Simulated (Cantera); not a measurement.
Cantera run:

```python
import numpy as np
import cantera as ct

gas_names = """
    H H2 H2S Ni NiS S SH S2 S8
""".split()
cond_names = """
    Ni(cr) Ni(L) NiS(b) NiS(a) NiS(L) NiS2(s) NiS2(L) Ni3S2(I) Ni3S2(II) Ni3S2(L) Ni3S4(s) S(cr1) S(cr2)
    S(L)
""".split()


def load(file, names, dense=False):
    # The tables refer to 1 bar. Condensed volumes are neglected.
    table = {s.name: s for s in ct.Species.list_from_file(file)}
    out = []
    for n in names:
        d = dict(table[n].input_data)
        d["thermo"] = dict(d["thermo"], **{"reference-pressure": 1e5})
        if dense:
            d["equation-of-state"] = {"model": "constant-volume", "density": "1e6 g/cm^3"}
        out.append(ct.Species.from_dict(d))
    return out


gas = ct.Solution(thermo="ideal-gas", species=load("nasa_gas.yaml", gas_names))
cond = {s.name: ct.Solution(thermo="fixed-stoichiometry", species=[s], name=s.name)
        for s in load("nasa_condensed.yaml", cond_names, dense=True)}
atoms = {
    'NiS': {'Ni': 1, 'S': 1},
    'H2': {'H': 2},
}
top_T = {'Ni3S4(s)': 620}  # K; cautious upper limits of use, not melting points


def equilibrate(T, P, feed):
    n = {}
    for name, mol in feed.items():
        for a, k in atoms[name].items():
            n[a] = n.get(a, 0.0) + k * mol
    gas.TPX = T, P, n
    mass = sum(n.values()) * gas.mean_molecular_weight
    gas.equilibrate("TP")
    valid = [c for c in cond.values() if c.min_temp <= T <= top_T.get(c.name, c.max_temp)]
    mix = ct.Mixture([(gas, mass / gas.mean_molecular_weight)] + [(c, 0.0) for c in valid])
    mix.T, mix.P = T, P
    mix.equilibrate("TP", solver="vcs", rtol=1e-11, max_steps=5000)
    return mix


results = []
P = 133.322  # Pa
for T in [898, 948, 998, 1048, 1098, 1148, 1198, 1248, 1298, 1348, 1398]:
    for m in [170, 570, 980, 1400, 1800, 2200, 2600]:
        feed = {'NiS': 1, 'H2': m}  # mol
        mix = equilibrate(T, P, feed)
        results.append((T, P, feed, dict(zip(mix.species_names, mix.species_moles))))

for T, P, feed, n in results:
    print(f"{T:7g} {feed['H2']:10.4g}  " + (" + ".join(c for c in cond_names if n.get(c, 0) > 1e-12) or "gas only"))
```

Output:

```
    898        170  Ni3S2(II)
    898        570  Ni(cr) + Ni3S2(II)
    898        980  Ni(cr)
    898       1400  Ni(cr)
    898       1800  Ni(cr)
    898       2200  Ni(cr)
    898       2600  Ni(cr)
    948        170  Ni(cr) + Ni3S2(II)
    948        570  Ni(cr)
    948        980  Ni(cr)
    948       1400  Ni(cr)
    948       1800  Ni(cr)
    948       2200  Ni(cr)
    948       2600  Ni(cr)
    998        170  Ni(cr) + Ni3S2(II)
    998        570  Ni(cr)
    998        980  Ni(cr)
    998       1400  Ni(cr)
    998       1800  Ni(cr)
    998       2200  Ni(cr)
    998       2600  Ni(cr)
   1048        170  Ni(cr) + Ni3S2(II)
   1048        570  Ni(cr)
   1048        980  Ni(cr)
   1048       1400  Ni(cr)
   1048       1800  Ni(cr)
   1048       2200  Ni(cr)
   1048       2600  Ni(cr)
   1098        170  Ni(cr) + Ni3S2(L)
   1098        570  Ni(cr)
   1098        980  Ni(cr)
   1098       1400  Ni(cr)
   1098       1800  Ni(cr)
   1098       2200  Ni(cr)
   1098       2600  Ni(cr)
   1148        170  Ni(cr)
   1148        570  Ni(cr)
   1148        980  Ni(cr)
   1148       1400  Ni(cr)
   1148       1800  Ni(cr)
   1148       2200  Ni(cr)
   1148       2600  Ni(cr)
   1198        170  Ni(cr)
   1198        570  Ni(cr)
   1198        980  Ni(cr)
   1198       1400  Ni(cr)
   1198       1800  Ni(cr)
   1198       2200  Ni(cr)
   1198       2600  Ni(cr)
   1248        170  Ni(cr)
   1248        570  Ni(cr)
   1248        980  Ni(cr)
   1248       1400  Ni(cr)
   1248       1800  Ni(cr)
   1248       2200  Ni(cr)
   1248       2600  Ni(cr)
   1298        170  Ni(cr)
   1298        570  Ni(cr)
   1298        980  Ni(cr)
   1298       1400  Ni(cr)
   1298       1800  Ni(cr)
   1298       2200  Ni(cr)
   1298       2600  Ni(cr)
   1348        170  Ni(cr)
   1348        570  Ni(cr)
   1348        980  Ni(cr)
   1348       1400  Ni(cr)
   1348       1800  Ni(cr)
   1348       2200  Ni(cr)
   1348       2600  Ni(cr)
   1398        170  Ni(cr)
   1398        570  Ni(cr)
   1398        980  Ni(cr)
   1398       1400  Ni(cr)
   1398       1800  Ni(cr)
   1398       2200  Ni(cr)
   1398       2600  Ni(cr)
```

Equilibrium computed with Cantera from the NASA thermochemical tables; the gas is ideal and each condensed phase is pure. Metal and sulfide melt together well below either melting point, which pure phases cannot show. Mutual solubility and eutectic melting of coexisting phases are not modelled.
